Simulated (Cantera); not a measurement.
Input: 1 mol C2H4, 0.62 mol O2, 0.87 mol N2, at 2650 K and 0.300 bar.

These are equilibrium values from Cantera (NASA tables, ideal gas, pure condensed phases), not measurements of a reactor. Candidate condensed phases: C, C6H6, C7H8, C8H18, H2O; 136 gas species. Rates play no part.

Base state: H2 0.421, CO 0.293, N2 0.189, H 0.0555, HCN 0.0285, C2H2 (acetylene) 0.00826, HNC 0.00392, CN 0.000265 (mole fractions); condensed: C(graphite).

Task: What changes in the equilibrium state with this change: 1.3 mol CO2 added?

Result: 
```
species            before     after
----------------  -------  --------
CO                  0.293     0.503
H2                  0.421     0.233
N2                  0.189     0.138
H2O               6.34e-7    0.0621
CO2               6.70e-8    0.0203
HCN                0.0285   1.75e-7
H                  0.0555    0.0413
C2H2 (acetylene)  0.00826     <1e-9
O                 1.73e-9  0.000305
HNC               0.00392   2.41e-8
NO                1.03e-9  0.000155
OH                2.04e-8   0.00268
C(graphite), mol    0.549         0
```

Task: What changes in the equilibrium state with this change: pressure from 0.300 bar to 0.0320 bar?

Result: 
```json
[
 {"species": "H2", "before": "0.421", "after": "0.350"},
 {"species": "CO", "before": "0.293", "after": "0.278"},
 {"species": "N2", "before": "0.189", "after": "0.180"},
 {"species": "H", "before": "0.0555", "after": "0.155"},
 {"species": "HCN", "before": "0.0285", "after": "0.0253"},
 {"species": "C2", "before": "1.41e-6", "after": "1.33e-5"},
 {"species": "C", "before": "3.88e-6", "after": "3.63e-5"},
 {"species": "C3", "before": "1.49e-5", "after": "0.000140"},
 {"species": "CH3", "before": "1.45e-5", "after": "3.60e-6"},
 {"species": "C(graphite), mol", "before": "0.549", "after": "0.561"}
]
```

Task: What changes in the equilibrium state with this change: C2H4 replaced by CH4?

Result: 
```
species             before    after
----------------  --------  -------
H2                   0.421    0.420
CO                   0.293    0.246
N2                   0.189    0.218
H2O                6.34e-7   0.0535
HCN                 0.0285  3.03e-7
H                   0.0555   0.0554
C2H2 (acetylene)   0.00826    <1e-9
C2H               0.000105    <1e-9
HNC                0.00392  4.18e-8
C(graphite), mol     0.549        0
```
